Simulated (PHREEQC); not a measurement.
Part of a PHREEQC output (ion-association model, wateq4f.dat) (species under 1e-09 mol/kgw left out):

```
Initial solution 1.

-----------------------------Solution composition------------------------------

	Elements           Molality       Moles

	C(4)              2.099e-05   2.099e-05  Equilibrium with CO2(g)
	N(-3)             4.300e-02   4.300e-02
	S(6)              4.300e-02   4.300e-02

----------------------------Description of solution----------------------------

                                       pH  =   1.664      Charge balance
                                       pe  =   4.000
                        Activity of water  =   0.998
                 Ionic strength (mol/kgw)  =   8.638e-02
                       Mass of water (kg)  =   1.000e+00
                 Total alkalinity (eq/kg)  =  -4.300e-02
                       Total CO2 (mol/kg)  =   2.099e-05
                       Temperature (°C)  =  10.00
                  Electrical balance (eq)  =  -4.971e-11
 Percent error, 100*(Cat-|An|)/(Cat+|An|)  =  -0.00
                               Iterations  =   8
                                  Total H  = 1.112274e+02
                                  Total O  = 5.567826e+01

----------------------------Distribution of species----------------------------

                                               Log       Log       Log    mole V
   Species          Molality    Activity  Molality  Activity     Gamma  cm³/mol

   H+              2.599e-02   2.169e-02    -1.585    -1.664    -0.079      0.00
   H2O             5.551e+01   9.982e-01     1.744    -0.001     0.000     18.02
C(4)          2.099e-05
   CO2             2.099e-05   2.141e-05    -4.678    -4.669     0.009     (0)
N(-3)         4.300e-02
   NH4+            3.870e-02   3.073e-02    -1.412    -1.512    -0.100     (0)
   NH4SO4-         4.301e-03   3.425e-03    -2.366    -2.465    -0.099     (0)
S(6)          4.300e-02
   SO4-2           2.169e-02   8.653e-03    -1.664    -2.063    -0.399     (0)
   HSO4-           1.701e-02   1.344e-02    -1.769    -1.872    -0.102     (0)
   NH4SO4-         4.301e-03   3.425e-03    -2.366    -2.465    -0.099     (0)

------------------------------Saturation indices-------------------------------

  Phase               SI** log IAP   log K(283 K,   1 atm)

  CO2(g)           -3.40     -4.67   -1.27  CO2
  H2(g)           -11.33    -14.41   -3.08  H2
  H2O(g)           -1.92     -0.00    1.92  H2O
  NH3(g)          -11.67     -9.58    2.09  NH3
  O2(g)           -65.89    -68.66   -2.77  O2

**For a gas, SI = log10(fugacity). Fugacity = pressure * phi / 1 atm.
  For ideal gases, phi = 1.
```

Problem. What share of the S does its main species hold, and what mean charge does dissolved S carry?

Solution. SO4-2 holds 50 % of the S; over all its species the charge per S is -1.50.

This is a speciation only: nothing precipitates in the calculation. Complexes and solids missing from the database can't appear. At this temperature some constants are extrapolated from 25 °C, and those without enthalpy data are left unchanged. Rows of some solids may be left out of the saturation table. The pe isn't typed and stays at its default of 4, so the indices of metals, sulfur and redox gases mean little. Solids whose constants lack an enthalpy keep their 25 °C log K in the table.
